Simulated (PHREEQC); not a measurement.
Part of a PHREEQC output (ion-association model, phreeqc.dat) (species under 1e-09 mol/kgw left out):

```
Initial solution 1.

-----------------------------Solution composition------------------------------

	Elements           Molality       Moles

	C(4)              9.900e-02   9.900e-02
	Na                1.980e-01   1.980e-01
	Si                2.700e-06   2.700e-06
	Tma               2.200e-03   2.200e-03

----------------------------Description of solution----------------------------

                                       pH  =  11.584      Charge balance
                                       pe  =   4.000
    Specific Conductance (µS/cm,  20°C)  = 11172
                        Density (g/cm³)  =   1.00931
                               Volume (L)  =   1.00140
                        Activity of water  =   0.996
                 Ionic strength (mol/kgw)  =   2.178e-01
                       Mass of water (kg)  =   1.000e+00
                 Total alkalinity (eq/kg)  =   2.002e-01
                       Total CO2 (mol/kg)  =   9.900e-02
                       Temperature (°C)  =  20.00
                  Electrical balance (eq)  =  -3.770e-14
 Percent error, 100*(Cat-|An|)/(Cat+|An|)  =  -0.00
                               Iterations  =  10
                                  Total H  = 1.110177e+02
                                  Total O  = 5.580695e+01

----------------------------Distribution of species----------------------------

                                               Log       Log       Log    mole V
   Species          Molality    Activity  Molality  Activity     Gamma  cm³/mol

   OH-             3.726e-03   2.615e-03    -2.429    -2.582    -0.154     -3.70
   H2O             5.551e+01   9.955e-01     1.744    -0.002     0.000     18.05
C(4)          9.900e-02
   CO3-2           5.758e-02   1.750e-02    -1.240    -1.757    -0.517     -4.01
   NaCO3-          3.989e-02   2.972e-02    -1.399    -1.527    -0.128     -0.15
   HCO3-           1.459e-03   1.083e-03    -2.836    -2.965    -0.129     25.20
   NaHCO3          7.025e-05   7.387e-05    -4.153    -4.132     0.022      1.80
   CO2             6.496e-09   6.830e-09    -8.187    -8.166     0.022     34.19
Na            1.980e-01
   Na+             1.580e-01   1.178e-01    -0.801    -0.929    -0.127     -1.17
   NaCO3-          3.989e-02   2.972e-02    -1.399    -1.527    -0.128     -0.15
   NaHCO3          7.025e-05   7.387e-05    -4.153    -4.132     0.022      1.80
Si            2.700e-06
   H3SiO4-         2.552e-06   1.821e-06    -5.593    -5.740    -0.146     28.23
   H2SiO4-2        1.118e-07   3.399e-08    -6.952    -7.469    -0.517     (0)
   H4SiO4          3.664e-08   3.852e-08    -7.436    -7.414     0.022     52.53
Tma           2.200e-03
   Tma+            2.200e-03   1.570e-03    -2.658    -2.804    -0.146     (0)

------------------------------Saturation indices-------------------------------

  Phase               SI** log IAP   log K(293 K,   1 atm)

  Chalcedony       -3.80     -7.41   -3.61  SiO2
  CO2(g)           -6.76     -8.17   -1.41  CO2
  H2(g)           -31.21    -34.30   -3.09  H2
  H2O(g)           -1.64     -0.00    1.63  H2O
  O2(g)           -22.58    -25.43   -2.85  O2
  Quartz           -3.36     -7.41   -4.06  SiO2
  SiO2(a)          -4.66     -7.41   -2.75  SiO2

**For a gas, SI = log10(fugacity). Fugacity = pressure * phi / 1 atm.
  For ideal gases, phi = 1.
```

Task: What share of the C does its main species hold, and what mean charge does dissolved C carry?

Result: CO3-2 holds 58 % of the C; over all its species the charge per C is -1.58.

No solid was allowed to form. (CH3)4N+ isn't in the database: it is added as a free cation with an ion size of 4 Å. Rows of some solids may be left out of the saturation table. The pe isn't typed and stays at its default of 4, so the indices of metals, sulfur and redox gases mean little.
